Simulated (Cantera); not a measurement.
Cantera run, input and output.

```python
import numpy as np
import cantera as ct

gas = ct.Solution("gri30.yaml")
gas.TPX = 300, 100000, {'C2H6': 0.77, 'O2': 3.72, 'N2': 14}
flame = ct.FreeFlame(gas, width=0.04)
flame.set_refine_criteria(ratio=3, slope=0.08, curve=0.16)
flame.transport_model = "mixture-averaged"
flame.solve(loglevel=0, auto=True)
z, T = flame.grid, flame.T
thick = (T[-1] - T[0]) / np.gradient(T, z).max()
show = ['C2H6', 'O2', 'CH2CO', 'H', 'HCN', 'CH3']
print(f"laminar burning velocity  {flame.velocity[0] * 100:.3f} cm/s")
print(f"burnt temperature         {T[-1]:.1f} K")
print(f"thermal thickness         {thick * 1e3:.4f} mm")
print(f"grid points               {len(z)}")
z0 = z[flame.heat_release_rate.argmax()]
print(f"{'z/mm':>9s}{'T/K':>9s}{'u/(m/s)':>9s}" + "".join(f"{s:>11s}" for s in show))
rows = []
for k in (-3, -2, -1.5, -1, -0.5, -0.25, 0, 0.25, 0.5, 1, 2, 4, 8):
    zz = z0 + k * thick
    rows.append([k * thick, np.interp(zz, z, T), np.interp(zz, z, flame.velocity),
                 *(np.interp(zz, z, flame.X[gas.species_index(s)]) for s in show)])
    print(f"{rows[-1][0] * 1e3:9.3f}{rows[-1][1]:9.1f}{rows[-1][2]:9.3f}" + "".join(f"{x:11.3e}" for x in rows[-1][3:]))
```

Output:

```
laminar burning velocity  26.130 cm/s
burnt temperature         1926.2 K
thermal thickness         0.5111 mm
grid points               139
     z/mm      T/K  u/(m/s)       C2H6         O2      CH2CO          H        HCN        CH3
   -1.533    300.3    0.262  4.163e-02  2.011e-01  6.235e-09  1.996e-19  5.813e-12  5.156e-13
   -1.022    302.2    0.264  4.159e-02  2.008e-01  6.418e-08  3.454e-18  5.231e-11  1.101e-12
   -0.767    311.5    0.272  4.149e-02  2.000e-01  6.240e-07  2.732e-16  4.213e-10  8.515e-12
   -0.511    383.7    0.337  4.034e-02  1.941e-01  1.146e-05  1.550e-12  5.755e-09  9.633e-10
   -0.256    774.6    0.691  2.892e-02  1.600e-01  1.644e-04  2.164e-06  5.829e-08  9.597e-06
   -0.128   1148.0    1.036  1.335e-02  1.247e-01  4.393e-04  8.158e-05  1.299e-07  4.140e-04
    0.000   1503.9    1.369  9.181e-04  8.716e-02  5.382e-04  1.003e-03  2.269e-07  6.170e-04
    0.128   1639.4    1.488  1.582e-06  6.881e-02  6.917e-05  2.084e-03  1.453e-07  1.955e-05
    0.256   1696.9    1.532  1.089e-09  6.262e-02  2.644e-06  2.239e-03  4.547e-08  5.906e-07
    0.511   1768.9    1.589  8.187e-15  5.814e-02  5.225e-09  1.696e-03  3.996e-09  1.376e-09
    1.022   1839.3    1.645  5.638e-22  5.547e-02  1.462e-13  8.022e-04  6.222e-11  3.638e-14
    2.044   1888.7    1.685  3.173e-29  5.415e-02  5.615e-19  2.419e-04  3.329e-13  3.372e-18
    4.089   1914.3    1.705 -6.796e-32  5.364e-02  7.104e-22  5.545e-05  1.647e-14  9.493e-20
```

Cantera simulation using GRI-Mech 3.0 (53 species, 325 reactions); the numbers are that mechanism's predictions, not measurements. Burning velocities carry a grid error of a few per cent, more on coarse grids.
